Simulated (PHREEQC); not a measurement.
Brackish or sea water (model solution)

Model water analysis in mg/kgw, 25 °C, pH 6.79: Na 6130; K 12.8; Ca 66.8; Mg 635; Cl 10300; S(6) as SO4 1650; Alkalinity as HCO3 0.00118; Sr 294; Ba 2.75; Li 0.972.

Valence states are taken as typed.

Computed with PHREEQC (Pitzer model, pitzer.dat).

```
Quantity                      Value
--------------------  -------------
ionic strength        0.376 mol/kgw
activity of water             0.990
specific conductance    29500 µS/cm
density                 1.011 g/cm³
osmotic coefficient           0.898
charge-balance error          0.7 %
```

```tsv
species	molality	activity	log γ
Cl-	0.290	0.195	-0.174
Na+	0.267	0.192	-0.142
Mg+2	0.0261	0.00690	-0.578
SO4-2	0.0172	0.00237	-0.859
Sr+2	0.00335	0.000823	-0.610
Ca+2	0.00167	0.000406	-0.613
K+	0.000327	0.000225	-0.162
Li+	0.000140	0.000107	-0.118
Ba+2	2.00e-5	4.34e-6	-0.664
H+	2.10e-7	1.62e-7	-0.112
HCO3-	1.10e-7	7.58e-8	-0.161
OH-	1.02e-7	6.18e-8	-0.218
MgOH+	7.08e-8	6.54e-8	-0.034
HSO4-	5.41e-8	3.67e-8	-0.169
```

No solid was allowed to form. Saturation is exceeded, for instance for Barite, Celestite; the values hold only as long as no solid forms. Complexes and solids missing from the database can't appear.
